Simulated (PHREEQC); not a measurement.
Part of a PHREEQC output (ion-association model, phreeqc.dat) (species under 1e-09 mol/kgw left out):

```
Initial solution 1.

-----------------------------Solution composition------------------------------

	Elements           Molality       Moles

	F                 8.200e-02   8.200e-02
	Na                4.400e-02   4.400e-02
	P                 7.100e-05   7.100e-05

----------------------------Description of solution----------------------------

                                       pH  =   3.168      Charge balance
                                       pe  =   4.000
    Specific Conductance (µS/cm,  25°C)  = 4024
                        Density (g/cm³)  =   0.99923
                               Volume (L)  =   1.00339
                        Activity of water  =   0.998
                 Ionic strength (mol/kgw)  =   4.413e-02
                       Mass of water (kg)  =   1.000e+00
                 Total alkalinity (eq/kg)  =  -3.807e-02
                       Temperature (°C)  =  25.00
                  Electrical balance (eq)  =   1.232e-13
 Percent error, 100*(Cat-|An|)/(Cat+|An|)  =   0.00
                               Iterations  =   8
                                  Total H  = 1.110506e+02
                                  Total O  = 5.550650e+01

----------------------------Distribution of species----------------------------

                                               Log       Log       Log    mole V
   Species          Molality    Activity  Molality  Activity     Gamma  cm³/mol

   H+              7.910e-04   6.793e-04    -3.102    -3.168    -0.066      0.00
   H2O             5.551e+01   9.979e-01     1.744    -0.001     0.000     18.07
F             8.200e-02
   F-              3.919e-02   3.213e-02    -1.407    -1.493    -0.086     -1.15
   HF              3.240e-02   3.273e-02    -1.489    -1.485     0.004     12.50
   HF2-            4.872e-03   4.036e-03    -2.312    -2.394    -0.082     22.23
   NaF             6.598e-04   6.665e-04    -3.181    -3.176     0.004      7.26
Na            4.400e-02
   Na+             4.334e-02   3.605e-02    -1.363    -1.443    -0.080     -1.23
   NaF             6.598e-04   6.665e-04    -3.181    -3.176     0.004      7.26
P             7.100e-05
   H2PO4-          6.557e-05   5.478e-05    -4.183    -4.261    -0.078     33.43
   H3PO4           5.423e-06   5.479e-06    -5.266    -5.261     0.004     47.41
   HPO4-2          1.043e-08   5.007e-09    -7.982    -8.300    -0.319      7.38

------------------------------Saturation indices-------------------------------

  Phase               SI** log IAP   log K(298 K,   1 atm)

  H2(g)           -14.38    -17.49   -3.10  H2
  H2O(g)           -1.50     -0.00    1.50  H2O
  O2(g)           -54.52    -57.41   -2.89  O2

**For a gas, SI = log10(fugacity). Fugacity = pressure * phi / 1 atm.
  For ideal gases, phi = 1.
```

Q: What share of the P does its main species hold, and what mean charge does dissolved P carry?

A: H2PO4- holds 92 % of the P; over all its species the charge per P is -0.92.

Precipitation was switched off in this run. Rows of some solids may be left out of the saturation table. The pe isn't typed and stays at its default of 4, so the indices of metals, sulfur and redox gases mean little. The printed conductance leaves out ions that have no diffusion coefficient in the database.
